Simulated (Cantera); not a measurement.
Feed: 1 mol CCl4, 0.18 mol H2, held at 1973 K and 13.3 mbar.

Method: chemical equilibrium by Gibbs-energy minimisation in Cantera with the NASA 1993 tables (ideal gas, pure condensed phases). Candidate condensed phases: C, C6H6, C7H8, C8H18; 91 gas species. Equilibrium is a limit: real reactors are often held back by kinetics, nucleation or transport.

Base state: Cl 0.884, HCl 0.0921, Cl2 0.0236, C2Cl2 1.30e-5, H 1.06e-5 (mole fractions); condensed: C(graphite).

**Question.** What changes in the equilibrium state with this change: CCl4 replaced by C2F6?

**Answer.** 
```csv
species,before,after
CF4,0,0.716
HF,0,0.193
CF2,0,0.0651
Cl,0.884,0
HCl,0.0921,0
Cl2,0.0236,0
F,0,0.0204
CF3,0,0.00552
CF,0,8.27e-5
"C(graphite), mol",1.000,0.536
```
The feed counts by its element totals alone. Gases not in the tables: C2F6 and larger saturated fluorocarbons.

**Question.** What changes in the equilibrium state with this change: pressure from 13.3 mbar to 98.0 Pa?

**Answer.** 
| species | before | after |
|---|---|---|
| Cl | 0.884 | 0.908 |
| HCl | 0.0921 | 0.0900 |
| Cl2 | 0.0236 | 0.00183 |
| H | 1.06e-5 | 0.000138 |
| C2Cl2 | 1.30e-5 | 1.01e-6 |
| C(graphite), mol | 1.000 | 1.000 |

**Question.** What changes in the equilibrium state with this change: H2 from 0.18 to 1.9 mol?

**Answer.** 
```
species            before     after
----------------  -------  --------
HCl                0.0921     0.913
Cl                  0.884    0.0737
H2                8.28e-7    0.0117
Cl2                0.0236  0.000164
C2Cl2             1.30e-5   9.03e-8
H                 1.06e-5   0.00126
C(graphite), mol    1.000     1.000
```
